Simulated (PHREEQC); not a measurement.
PHREEQC input (ion-association model, wateq4f.dat):

```
SOLUTION 1
  temp 10
  units mol/kgw
  pH 7 charge
  C(4) 0.00012
END
```

Output (species under 1e-12 mol/kgw left out):

```
Initial solution 1.

-----------------------------Solution composition------------------------------

	Elements           Molality       Moles

	C(4)              1.200e-04   1.200e-04

----------------------------Description of solution----------------------------

                                       pH  =   5.204      Charge balance
                                       pe  =   4.000
                        Activity of water  =   1.000
                 Ionic strength (mol/kgw)  =   6.274e-06
                       Mass of water (kg)  =   1.000e+00
                 Total alkalinity (eq/kg)  =   1.462e-16
                       Total CO2 (mol/kg)  =   1.200e-04
                       Temperature (°C)  =  10.00
                  Electrical balance (eq)  =  -1.462e-16
 Percent error, 100*(Cat-|An|)/(Cat+|An|)  =  -0.00
                               Iterations  =   7
                                  Total H  = 1.110124e+02
                                  Total O  = 5.550646e+01

----------------------------Distribution of species----------------------------

                                               Log       Log       Log    mole V
   Species          Molality    Activity  Molality  Activity     Gamma  cm³/mol

   H+              6.274e-06   6.256e-06    -5.202    -5.204    -0.001      0.00
   OH-             4.690e-10   4.676e-10    -9.329    -9.330    -0.001     (0)
   H2O             5.551e+01   1.000e+00     1.744    -0.000     0.000     18.02
C(4)          1.200e-04
   CO2             1.137e-04   1.137e-04    -3.944    -3.944     0.000     (0)
   HCO3-           6.273e-06   6.255e-06    -5.203    -5.204    -0.001     (0)
   CO3-2           3.289e-11   3.251e-11   -10.483   -10.488    -0.005     (0)

------------------------------Saturation indices-------------------------------

  Phase               SI** log IAP   log K(283 K,   1 atm)

  CO2(g)           -2.67     -3.94   -1.27  CO2
  H2(g)           -18.41    -21.49   -3.08  H2
  H2O(g)           -1.92     -0.00    1.92  H2O
  O2(g)           -51.73    -54.50   -2.77  O2

**For a gas, SI = log10(fugacity). Fugacity = pressure * phi / 1 atm.
  For ideal gases, phi = 1.
```

No solid was allowed to form. Species that the database lacks are ignored. Away from 25 °C the constants follow the database's enthalpies or fits; those with neither stay at their 25 °C values. Rows of some solids may be left out of the saturation table. The pe isn't typed and stays at its default of 4, so the indices of metals, sulfur and redox gases mean little. Solids whose constants lack an enthalpy keep their 25 °C log K in the table.
